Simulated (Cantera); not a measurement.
Input: 1 mol CuO, 41 mol HF, a varied amount of O2, equilibrated at 1.05 Torr.

Method: chemical equilibrium by Gibbs-energy minimisation in Cantera with the NASA 1993 tables (ideal gas, pure condensed phases). Candidate condensed phases: Cu, CuF2, CuO, Cu(OH)2, Cu2O, H2O; 27 gas species. Kinetics and transport are ignored.

Stable condensed phases, one row left out:

```
T in K \ n(O2) in mol
         0.097  0.14  0.21   0.3  0.44  0.65  0.95   1.4
   1423      A     A     A     A     A     A     A     A
   1373      A     A     A     A     A     A     A     A
   1323      B     B     B     B     B     B     B     B
   1273      B     B     B     B     B     B     B     B
   1223      B     B     B     B     B     B     B     B
   1173      B     B     B     B     B     B     B     B
   1123      B     B     B     B     B     B     B     B
   1073      B     B     B     B     B     B     B     B
    973      B     B     B     B     B     B     B     C
    923      C     C     C     D     D     D     D     D
    873      D     D     D     D     D     D     D     D
```

A: gas only; B: Cu2O; C: CuO + Cu2O; D: CuO.

Task: Give the row for 1023 K.

Result: 0.097: Cu2O; 0.14: Cu2O; 0.21: Cu2O; 0.3: Cu2O; 0.44: Cu2O; 0.65: Cu2O; 0.95: Cu2O; 1.4: Cu2O.
